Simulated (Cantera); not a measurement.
Cantera run:

```python
import numpy as np
import cantera as ct

gas_names = """
    N2 CL2
""".split()
cond_names = """
    Ti(a) TiCL2(s) TiCL3(s) TiCL4(L) TiN(s)
""".split()


# ... load() reads the species with a 1 bar reference pressure and builds the phases ...
species = {s.name: s for s in load("nasa_gas.yaml", gas_names) + load("nasa_condensed.yaml", cond_names)}
T = 625
g = {n: (s.thermo.h(T) - T * s.thermo.s(T)) / (ct.gas_constant * T * np.log(10)) for n, s in species.items()}
valid = cond_names  # the entries whose range holds T


def stable(la, lb):
    # potentials (over RT ln 10) of the two non-metals from log10 p(N2) and log10 p(CL2) in bar
    mu = {}
    mu["N"] = (g["N2"] + la) / 2
    mu["Cl"] = (g["CL2"] + lb) / 2
    cost = {}
    for n in valid:
        c = species[n].composition
        cost[n] = (g[n] - sum(c.get(e, 0) * m for e, m in mu.items())) / c["Ti"]
    return min(cost, key=cost.get)


results = []
for lb in [0, -2.9, -5.8, -8.8, -11.7, -14.6, -17.5, -20.4, -23.3, -26.2, -29.2, -32.1, -35]:
    row = [stable(la, lb) for la in [-39, -36.9, -34.9, -32.8, -30.8, -28.7, -26.7, -24.6, -22.6, -20.5, -18.5, -16.4, -14.4, -12.3, -10.3, -8.2, -6.2, -4.1, -2.1, 0]]
    results.append(row)
    print(f"{lb:6.1f}  " + " ".join(f"{valid.index(n):x}" for n in row))
print("key: " + ", ".join(f"{i:x} {n}" for i, n in enumerate(valid)))
```

It prints:

```
   0.0  3 3 3 3 3 3 3 3 3 3 3 3 3 3 3 3 3 3 3 3
  -2.9  3 3 3 3 3 3 3 3 3 3 3 3 3 3 3 3 3 3 3 3
  -5.8  3 3 3 3 3 3 3 3 3 3 3 3 3 3 3 3 3 3 3 3
  -8.8  3 3 3 3 3 3 3 3 3 3 3 3 3 3 3 3 3 3 3 3
 -11.7  3 3 3 3 3 3 3 3 3 3 3 3 3 3 3 3 3 3 3 3
 -14.6  2 2 2 2 2 2 2 2 2 2 2 2 2 2 2 2 2 2 2 2
 -17.5  2 2 2 2 2 2 2 2 2 2 2 2 2 2 2 2 2 2 2 4
 -20.4  2 2 2 2 2 2 2 2 2 2 2 2 2 2 2 4 4 4 4 4
 -23.3  2 2 2 2 2 2 2 2 2 2 4 4 4 4 4 4 4 4 4 4
 -26.2  2 2 2 2 2 2 4 4 4 4 4 4 4 4 4 4 4 4 4 4
 -29.2  1 1 4 4 4 4 4 4 4 4 4 4 4 4 4 4 4 4 4 4
 -32.1  4 4 4 4 4 4 4 4 4 4 4 4 4 4 4 4 4 4 4 4
 -35.0  4 4 4 4 4 4 4 4 4 4 4 4 4 4 4 4 4 4 4 4
key: 0 Ti(a), 1 TiCL2(s), 2 TiCL3(s), 3 TiCL4(L), 4 TiN(s)
```

Standard-state values (1 bar) from the NASA 1993 polynomials, evaluated with Cantera. TiN: taken at fixed stoichiometry. Not in the tables: Ti2N. Part of the grid cannot be reached: there another gas would pass 10 bar, or a non-metal would condense.
